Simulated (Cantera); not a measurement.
Equilibrium for silicon carbide growth: (CH₃)₂SiCl₂ + H₂

Input: 1 mol (CH₃)₂SiCl₂, a varied amount of H₂, equilibrated at 3.00 mbar.

These are equilibrium values from Cantera (NASA tables, ideal gas, pure condensed phases), not measurements of a reactor. Candidate condensed phases: C, C₆H₆, C₇H₈, C₈H₁₈, Si, SiC; 109 gas species. The feed counts by its element totals alone. The tables' values for SiCl₃ are old estimates. Kinetics and transport are ignored.

Task: Map the stable condensed phases over T = 1352, 1427, 1502, 1577, 1652, 1727, 1802, 1877, 1952, 2027, 2102 °C and n(H₂) in mol = 49, 82, 140, 230, 380, 640, 1100.

Result: 
```
T in °C \ n(H₂) in mol
           49   82  140  230  380  640 1100
   2102     A    A    A    B    B    B    B
   2027     A    A    A    B    B    B    B
   1952     A    A    A    A    B    B    B
   1877     C    C    A    A    A    B    B
   1802     C    C    C    C    A    A    B
   1727     C    C    C    C    C    C    A
   1652     C    C    C    C    C    C    C
   1577     C    C    C    C    C    C    C
   1502     C    C    C    C    C    C    C
   1427     C    C    C    C    C    C    C
   1352     C    C    C    C    C    C    C
```
A: C; B: gas only; C: C + SiC.
